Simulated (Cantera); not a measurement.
Standard-state values (1 bar) from the NASA 1993 polynomials, evaluated with Cantera. Values are per mole of reaction as written; species without (g) are pure solids or liquids, kept so even where they would boil at 1 bar.

3 CaF2 + 2 N(g) ⇌ 2 NF3(g) + 3 Ca(g)

```csv
T (K),ΔH° (kJ),ΔS° (J/K),ΔG° (kJ),log10 K,condensed phases
623,2978.2,418.6,2717.4,-227.83,CaF2(s)
823,___,___,___,___,CaF2(s)
1023,2946.8,380.3,2557.8,-130.60,CaF2(s)
1223,2927.1,362.6,2483.6,-106.07,CaF2(s)
1423,2903.7,345.0,2412.8,-88.57,CaF2(s)
1623,2852.9,310.9,2348.2,-75.57,CaF2(s)
1823,2736.7,242.4,2294.8,-65.75,CaF2(l)
2023,2715.3,231.2,2247.5,-58.03,CaF2(l)
2223,___,___,___,___,CaF2(l)
```

Task: Some entries are withheld; supply them.

Result: 
- 823, ΔH° (kJ): 2963.8
- 823, ΔS° (J/K): 398.6
- 823, ΔG° (kJ): 2635.7
- 823, log10 K: -167.28
- 2223, ΔH° (kJ): 2694.2
- 2223, ΔS° (J/K): 221.3
- 2223, ΔG° (kJ): 2202.3
- 2223, log10 K: -51.75
